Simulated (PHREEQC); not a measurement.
Predominance of Ag at 10 °C: total Ag 3e-06 mol/kgw, in an inert sodium salt; pH is set by adding NaOH or an inert acid, and the ionic strength runs from 0.010 to 0.13 mol/kgw over the map. No CO2 enters from the air. The second axis is pe, inside the stability field of water, with full redox equilibrium. The run lets Ag2O, AgMetal precipitate or redissolve, and no other solid.  Each point names the form that holds most of the Ag.

Model: ion-association model, wateq4f.dat, run in PHREEQC.

Problem. Which form predominates at each of these points? (1) pH 10, pe -8 (Eh -0.45 V); (2) pH 4, pe -2 (Eh -0.11 V); (3) pH 8, pe 10 (Eh 0.56 V); (4) pH 4, pe 11 (Eh 0.62 V).

Solution. (1) AgMetal (solid); (2) AgMetal (solid); (3) Ag+; (4) Ag+.

Phases and species missing from the database can't appear, and slow reactions may keep a real system off this map. At this temperature some constants are extrapolated from 25 °C, and those without enthalpy data are left unchanged.
